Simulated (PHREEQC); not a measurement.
Part of a PHREEQC output (ion-association model, phreeqc.dat) (species under 1e-09 mol/kgw left out):

```
Initial solution 1.

-----------------------------Solution composition------------------------------

	Elements           Molality       Moles

	Cd                2.950e-02   2.950e-02
	Cl                5.900e-02   5.900e-02

----------------------------Description of solution----------------------------

                                       pH  =   5.633      Charge balance
                                       pe  =   4.000
    Specific Conductance (µS/cm,  25°C)  = 3381
                        Density (g/cm³)  =   1.00178
                               Volume (L)  =   1.00362
                        Activity of water  =   0.999
                 Ionic strength (mol/kgw)  =   4.849e-02
                       Mass of water (kg)  =   1.000e+00
                 Total alkalinity (eq/kg)  =   1.595e-16
                       Temperature (°C)  =  25.00
                  Electrical balance (eq)  =   3.973e-13
 Percent error, 100*(Cat-|An|)/(Cat+|An|)  =   0.00
                               Iterations  =   7
                                  Total H  = 1.110124e+02
                                  Total O  = 5.550622e+01

----------------------------Distribution of species----------------------------

                                               Log       Log       Log    mole V
   Species          Molality    Activity  Molality  Activity     Gamma  cm³/mol

   H+              2.721e-06   2.326e-06    -5.565    -5.633    -0.068      0.00
   OH-             5.342e-09   4.346e-09    -8.272    -8.362    -0.090     -3.88
   H2O             5.551e+01   9.989e-01     1.744    -0.000     0.000     18.07
Cd            2.950e-02
   CdCl+           1.722e-02   1.417e-02    -1.764    -1.849    -0.085      6.32
   Cd+2            1.042e-02   4.780e-03    -1.982    -2.321    -0.338    -18.25
   CdCl2           1.813e-03   1.833e-03    -2.742    -2.737     0.005     23.14
   CdCl3-          4.363e-05   3.591e-05    -4.360    -4.445    -0.085     69.50
   CdOHCl          2.485e-06   2.513e-06    -5.605    -5.600     0.005     (0)
   CdOH+           2.074e-07   1.707e-07    -6.683    -6.768    -0.085     (0)
   Cd2OH+3         2.309e-08   3.997e-09    -7.637    -8.398    -0.762     (0)
Cl            5.900e-02
   Cl-             3.802e-02   3.104e-02    -1.420    -1.508    -0.088     18.25
   CdCl+           1.722e-02   1.417e-02    -1.764    -1.849    -0.085      6.32
   CdCl2           1.813e-03   1.833e-03    -2.742    -2.737     0.005     23.14
   CdCl3-          4.363e-05   3.591e-05    -4.360    -4.445    -0.085     69.50
   CdOHCl          2.485e-06   2.513e-06    -5.605    -5.600     0.005     (0)

------------------------------Saturation indices-------------------------------

  Phase               SI** log IAP   log K(298 K,   1 atm)

  Cd(OH)2          -4.70      8.95   13.65  Cd(OH)2
  H2(g)           -19.32    -22.42   -3.10  H2
  H2O(g)           -1.50     -0.00    1.50  H2O
  O2(g)           -44.66    -47.55   -2.89  O2

**For a gas, SI = log10(fugacity). Fugacity = pressure * phi / 1 atm.
  For ideal gases, phi = 1.
```

Q: What share of the Cl does its main species hold, and what mean charge does dissolved Cl carry?

A: Cl- holds 64 % of the Cl; over all its species the charge per Cl is -0.35.

No solid was allowed to form. Complexes and solids missing from the database can't appear. Rows of some solids may be left out of the saturation table. The pe isn't typed and stays at its default of 4, so the indices of metals, sulfur and redox gases mean little. The printed conductance leaves out ions that have no diffusion coefficient in the database.
